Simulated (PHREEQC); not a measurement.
Part of a PHREEQC output (ion-association model, wateq4f.dat) (species under 1e-09 mol/kgw left out):

```
Initial solution 1.

-----------------------------Solution composition------------------------------

	Elements           Molality       Moles

	C(4)              5.400e-05   5.400e-05
	Cl                3.460e-03   3.460e-03
	K                 1.500e-03   1.500e-03
	Mg                9.800e-04   9.800e-04
	Na                5.400e-05   5.400e-05

----------------------------Description of solution----------------------------

                                       pH  =   7.889      Charge balance
                                       pe  =   4.000
                        Activity of water  =   1.000
                 Ionic strength (mol/kgw)  =   4.493e-03
                       Mass of water (kg)  =   1.000e+00
                 Total alkalinity (eq/kg)  =   5.400e-05
                       Total CO2 (mol/kg)  =   5.400e-05
                       Temperature (°C)  =  25.00
                  Electrical balance (eq)  =   1.247e-15
 Percent error, 100*(Cat-|An|)/(Cat+|An|)  =   0.00
                               Iterations  =   5
                                  Total H  = 1.110125e+02
                                  Total O  = 5.550638e+01

----------------------------Distribution of species----------------------------

                                               Log       Log       Log    mole V
   Species          Molality    Activity  Molality  Activity     Gamma  cm³/mol

   OH-             8.341e-07   7.753e-07    -6.079    -6.111    -0.032     (0)
   H+              1.379e-08   1.291e-08    -7.861    -7.889    -0.029      0.00
   H2O             5.551e+01   9.999e-01     1.744    -0.000     0.000     18.07
C(4)          5.400e-05
   HCO3-           5.179e-05   4.827e-05    -4.286    -4.316    -0.031     (0)
   CO2             1.400e-06   1.401e-06    -5.854    -5.853     0.000     (0)
   MgHCO3+         4.499e-07   4.185e-07    -6.347    -6.378    -0.031     (0)
   CO3-2           2.323e-07   1.754e-07    -6.634    -6.756    -0.122     (0)
   MgCO3           1.239e-07   1.240e-07    -6.907    -6.907     0.000     (0)
   NaHCO3          1.363e-09   1.365e-09    -8.865    -8.865     0.000     (0)
Cl            3.460e-03
   Cl-             3.460e-03   3.217e-03    -2.461    -2.493    -0.032     (0)
K             1.500e-03
   K+              1.500e-03   1.395e-03    -2.824    -2.856    -0.032     (0)
Mg            9.800e-04
   Mg+2            9.792e-04   7.410e-04    -3.009    -3.130    -0.121     (0)
   MgHCO3+         4.499e-07   4.185e-07    -6.347    -6.378    -0.031     (0)
   MgOH+           2.232e-07   2.084e-07    -6.651    -6.681    -0.030     (0)
   MgCO3           1.239e-07   1.240e-07    -6.907    -6.907     0.000     (0)
Na            5.400e-05
   Na+             5.400e-05   5.027e-05    -4.268    -4.299    -0.031     (0)
   NaHCO3          1.363e-09   1.365e-09    -8.865    -8.865     0.000     (0)

------------------------------Saturation indices-------------------------------

  Phase               SI** log IAP   log K(298 K,   1 atm)

  Brucite          -4.19     12.65   16.84  Mg(OH)2
  CO2(g)           -4.39     -5.85   -1.47  CO2
  H2(g)           -23.78    -26.93   -3.15  H2
  H2O(g)           -1.51     -0.00    1.51  H2O
  Halite           -8.37     -6.79    1.58  NaCl
  Magnesite        -1.86     -9.89   -8.03  MgCO3
  Nahcolite        -8.07     -8.61   -0.55  NaHCO3
  Natron          -14.04    -15.35   -1.31  Na2CO3:10H2O
  O2(g)           -35.63    -38.52   -2.89  O2
  Thermonatrite   -15.48    -15.35    0.12  Na2CO3:H2O
  Trona           -23.17    -23.97   -0.80  NaHCO3:Na2CO3:2H2O

**For a gas, SI = log10(fugacity). Fugacity = pressure * phi / 1 atm.
  For ideal gases, phi = 1.
```

**Question.** What share of the C does its main species hold, and what mean charge does dissolved C carry?

**Answer.** HCO3- holds 96 % of the C; over all its species the charge per C is -0.96.

This is a speciation only: nothing precipitates in the calculation. Species that the database lacks are ignored. Rows of some solids may be left out of the saturation table. The pe isn't typed and stays at its default of 4, so the indices of metals, sulfur and redox gases mean little.
